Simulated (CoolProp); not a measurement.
A single-stage vapour-compression cycle with the fluid: evaporating at 200.15 K (dew point), condensing at 249.15 K (bubble point), superheat 0 K, subcooling 8 K, compressor efficiency 0.6, no pressure losses. The same conditions are run with several fluids, on thermodynamics alone (safety and materials aside).

Model: reference Helmholtz-energy equation of state of each fluid (R13: Platzer 1990; ethylene: Smukala 2000; CHF3 (R23): Penoncello 2003; propane: Lemmon 2009; hydrogen chloride: Thol 2018), in CoolProp. The equations of Platzer and Polt are older, rougher fits.

```csv
fluid,cooling COP,pressure ratio,discharge temperature (K),refrigerating effect (kJ/kg),volumetric capacity (kJ/m³)
R13,2.01,…,299.7,…,1090
ethylene,1.89,…,328.9,320,…
CHF3 (R23),1.99,7.40,335.0,177,1320
propane,2.15,10.4,…,365,200
hydrogen chloride,1.94,…,432.1,…,1580
```

**Question.** What belongs in the gaps?

**Answer.** 
- R13, pressure ratio: 6.52
- R13, refrigerating effect (kJ/kg): 106
- ethylene, pressure ratio: 4.97
- ethylene, volumetric capacity (kJ/m³): 2740
- propane, discharge temperature (K): 316.4
- hydrogen chloride, pressure ratio: 6.83
- hydrogen chloride, refrigerating effect (kJ/kg): 360
